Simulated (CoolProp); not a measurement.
The fluid at 298.15 K and 0.729 MPa expands adiabatically to 0.124 MPa with isentropic efficiency 0.85. The same conditions are run with several fluids, on thermodynamics alone (safety and materials aside).

Computed with CoolProp (reference Helmholtz-energy equation of state of each fluid (propylene: Lemmon 2013; R410A: Lemmon 2003; CF4 (R14): Platzer 1990; CHF3 (R23): Penoncello 2003; R507A: Lemmon 2003)). The equations of Platzer and Polt are older, rougher fits. Blends and air are pseudo-pure fits.

| fluid | work (kJ/kg) | final temperature (K) | final density (kg/m³) |
|---|---|---|---|
| propylene | 72.1 | 236.4 | 2.76 |
| R410A | 41.5 | 232.8 | 4.86 |
| CF4 (R14) | 36.6 | 238.4 | 5.56 |
| CHF3 (R23) | 43.7 | 226.9 | 4.72 |
| R507A | 31.3 | 249.1 | 6.17 |
